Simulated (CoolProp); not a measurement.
Vapour-liquid equilibrium of R134a (1) + CF3OCH3 (HFE-143m) (2) at 311.9 K; x and y are mole fractions of (1).

Computed with CoolProp (multi-fluid Helmholtz-energy mixture model, Tillner-Roth 1994 and Akasaka 2012; pair parameters Bell 2016).

| x | bubble pressure, mixture model (MPa) | bubble pressure, Raoult's law (MPa) | y, mixture model | y, Raoult's law |
|---|---|---|---|---|
| 0.05 | 0.8523 | 0.8495 | 0.058 | 0.058 |
| 0.15 | 0.8707 | 0.8636 | 0.170 | 0.171 |
| 0.25 | 0.8877 | 0.8776 | 0.277 | 0.280 |
| 0.35 | 0.9036 | 0.8917 | 0.380 | 0.386 |
| 0.45 | 0.9183 | 0.9057 | 0.480 | 0.488 |
| 0.55 | 0.9320 | 0.9197 | 0.577 | 0.588 |
| 0.65 | 0.9447 | 0.9338 | 0.673 | 0.684 |
| 0.75 | 0.9566 | 0.9478 | 0.767 | 0.778 |
| 0.85 | 0.9677 | 0.9619 | 0.861 | 0.869 |
| 0.95 | 0.9780 | 0.9759 | 0.954 | 0.957 |

The largest gap from Raoult's law is +1.4 % in bubble pressure, at x = 0.45. No azeotrope shows between x = 0.05 and 0.95.

The pair parameters rest on a limited set of measurements; away from them the model extrapolates.
